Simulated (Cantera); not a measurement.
# Gas-phase reforming

An isothermal, constant-pressure homogeneous reactor starts with 71.4 % CH4, 28.6 % H2O, at 1650 K and 4.93 atm.

Detailed kinetics in Cantera: GRI-Mech 3.0 (53 species, 325 reactions). GRI-Mech 3.0 stops at C3 and has no aromatics, soot or wall deposition, so with more carbon than oxygen in the feed, carbon stays in small species such as C2H2 where larger ones or solid carbon would form.

| t (s) | x CH4 | x H2O | x CH2O | x C2H4 | x H2O2 |
|---|---|---|---|---|---|
| 2.00e-6 | 0.714 | 0.286 | 8.08e-10 | 1.41e-7 | <1e-12 |
| 6.91e-6 | 0.714 | 0.286 | 2.55e-8 | 5.34e-6 | <1e-12 |
| 2.39e-5 | 0.713 | 0.286 | 3.13e-7 | 7.67e-5 | <1e-12 |
| 8.25e-5 | 0.708 | 0.285 | 1.81e-6 | 0.000634 | <1e-12 |
| 0.000285 | 0.687 | 0.284 | 7.45e-6 | 0.00526 | <1e-12 |
| 0.000985 | 0.610 | 0.272 | 8.68e-6 | 0.0188 | <1e-12 |
| 0.00340 | 0.450 | 0.244 | 4.14e-6 | 0.0166 | <1e-12 |
| 0.0118 | 0.262 | 0.210 | 1.71e-6 | 0.0189 | <1e-12 |
| 0.0406 | 0.148 | 0.180 | 8.23e-7 | 0.0248 | <1e-12 |
| 0.140 | 0.136 | 0.144 | 5.85e-7 | 0.0235 | <1e-12 |
| 0.485 | 0.133 | 0.0842 | 3.69e-7 | 0.0192 | <1e-12 |
| 1.68 | 0.124 | 0.0266 | 2.51e-7 | 0.0144 | <1e-12 |
| 5.79 | 0.118 | 0.00174 | 2.27e-7 | 0.0121 | <1e-12 |
| 20.0 | 0.117 | 8.43e-6 | 2.26e-7 | 0.0120 | <1e-12 |
x: mole fraction; the columns are a selection and need not sum to one.

Equilibrium at this temperature and pressure: CH4 0.117, H2O 8.26e-6, CH2O 2.26e-7, C2H4 0.0120, H2O2 <1e-12 (gas phase only).
